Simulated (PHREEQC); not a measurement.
Solution (79 °C): 0.00098 mol NaHCO3, 0.0019 mol K2HPO4 and 0.0003 mol NaCl per kg of water. Closed to the air; pH follows from the charge balance.

Model: ion-association model, wateq4f.dat, run in PHREEQC.

```json
[
 {"quantity": "pH", "before": "8.35", "after": "8.68"},
 {"quantity": "HCO3- (mol/kgw)", "before": "0.000946", "after": "0.000907"},
 {"quantity": "CO3-2 (mol/kgw)", "before": "2.12e-5", "after": "6.30e-5"},
 {"quantity": "CO2 (mol/kgw)", "before": "8.26e-6", "after": "3.23e-6"},
 {"quantity": "NaCO3- (mol/kgw)", "before": "3.45e-6", "after": "6.12e-6"},
 {"quantity": "SI of Nahcolite (NaHCO3)", "before": "-5.87", "after": "-6.01"},
 {"quantity": "SI of Halite (NaCl)", "before": "-8.19", "after": "-8.31"}
]
```

Task: Which change was made?
A) NaCl from 0.0003 to 0.00027 mol/kgw
B) K2HPO4 from 0.0019 to 0.00038 mol/kgw
C) 0.0012 mol/kgw ZnI2 added
D) K2HPO4 from 0.0019 to 0.019 mol/kgw
E) K2HPO4 left out

Result: D, K2HPO4 from 0.0019 to 0.019 mol/kgw

No solid was allowed to form. H3PO4, which wateq4f.dat lacks, is added to it with the constant of phreeqc.dat. Away from 25 °C the constants follow the database's enthalpies or fits; those with neither stay at their 25 °C values.
